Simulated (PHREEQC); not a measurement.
Part of a PHREEQC output (ion-association model, phreeqc.dat) (species under 1e-09 mol/kgw left out):

```
Initial solution 1.

-----------------------------Solution composition------------------------------

	Elements           Molality       Moles

	S(6)              4.100e-02   4.100e-02

----------------------------Description of solution----------------------------

                                       pH  =   1.347      Charge balance
                                       pe  =   4.000
    Specific Conductance (µS/cm,  25°C)  = 18674
                        Density (g/cm³)  =   0.99971
                               Volume (L)  =   1.00431
                        Activity of water  =   0.998
                 Ionic strength (mol/kgw)  =   6.576e-02
                       Mass of water (kg)  =   1.000e+00
                 Total alkalinity (eq/kg)  =  -8.200e-02
                       Temperature (°C)  =  25.00
                  Electrical balance (eq)  =  -1.303e-14
 Percent error, 100*(Cat-|An|)/(Cat+|An|)  =  -0.00
                               Iterations  =   9
                                  Total H  = 1.110944e+02
                                  Total O  = 5.567022e+01

----------------------------Distribution of species----------------------------

                                               Log       Log       Log    mole V
   Species          Molality    Activity  Molality  Activity     Gamma  cm³/mol

   H+              5.338e-02   4.498e-02    -1.273    -1.347    -0.074      0.00
   H2O             5.551e+01   9.984e-01     1.744    -0.001     0.000     18.07
S(6)          4.100e-02
   HSO4-           2.862e-02   2.305e-02    -1.543    -1.637    -0.094     40.48
   SO4-2           1.238e-02   5.271e-03    -1.907    -2.278    -0.371     15.36

------------------------------Saturation indices-------------------------------

  Phase               SI** log IAP   log K(298 K,   1 atm)

  H2(g)           -10.74    -13.84   -3.10  H2
  H2O(g)           -1.50     -0.00    1.50  H2O
  O2(g)           -61.80    -64.69   -2.89  O2

**For a gas, SI = log10(fugacity). Fugacity = pressure * phi / 1 atm.
  For ideal gases, phi = 1.
```

Q: What share of the S does its main species hold, and what mean charge does dissolved S carry?

A: HSO4- holds 70 % of the S; over all its species the charge per S is -1.30.

No solid was allowed to form. Rows of some solids may be left out of the saturation table. The pe isn't typed and stays at its default of 4, so the indices of metals, sulfur and redox gases mean little.
